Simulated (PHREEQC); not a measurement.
Predominance of As at 25 °C: total As 0.0007 mol/kgw, P 0.00018, in an inert sodium salt; pH is set by adding NaOH or an inert acid, and the ionic strength runs from 0.013 to 0.15 mol/kgw over the map. No CO2 enters from the air. The second axis is pe, inside the stability field of water, with full redox equilibrium. Only these solids could form: Arsenolite, As_native.  Each point names the form that holds most of the As.

All values are PHREEQC results (ion-association model, wateq4f.dat), not measurements.

At pe = 5, how does the predominant form change with pH (grid from 1 to 13, step 1)?

H3AsO3 (aq) at pH 1 to 3; H2AsO4- at pH 4 to 7; HAsO4-2 at pH 8 to 11; AsO4-3 at pH 12 to 13.

At pe = -1, how does the predominant form change with pH (grid from 2 to 13, step 1)?

As_native (solid) at pH 2 to 4; H3AsO3 (aq) at pH 5 to 7; HAsO4-2 at pH 8 to 11; AsO4-3 at pH 12 to 13.

Phases and species missing from the database can't appear, and slow reactions may keep a real system off this map. H3PO4, which wateq4f.dat lacks, is added to it with the constant of phreeqc.dat.
